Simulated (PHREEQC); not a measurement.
0.25 mol of Pyrite (FeS2) reacts with 1 kg of water holding 0.0024 mol KCl and 0.002 mol HCl at 25 °C by the database's rate law, with log area 1.7 (m² per mol), exponents 0.67, 0.5 (O2) and -0.11 (H+). O2 is buffered at 0.21 atm. The system is closed to CO2. No other solid was allowed to form.

The numbers come from PHREEQC with the ion-association model, phreeqc.dat.

```tsv
time (s)	pH	dissolved Fe (mol/kgw)	dissolved S (mol/kgw)
12500	2.72	3.27e-5	6.54e-5
25000	?	6.53e-5	0.000131
37500	?	9.79e-5	0.000196
62500	2.68	0.000163	0.000325
75000	2.68	0.000195	0.000390
87500	?	0.000227	0.000455
112500	?	0.000292	0.000583
125000	2.65	0.000324	0.000648
137500	2.65	0.000356	0.000712
150000	2.64	0.000388	0.000776
162500	2.64	0.000420	0.000840
187500	?	0.000484	0.000967
200000	2.62	0.000515	0.00103
```

### Question
Complete the blanks.

### Answer

- 25000, pH: 2.71
- 37500, pH: 2.70
- 87500, pH: 2.67
- 112500, pH: 2.66
- 187500, pH: 2.63

Along this series the solution becomes supersaturated in solids that the run did not let form, among them Jarosite-K. Species that the database lacks are ignored.
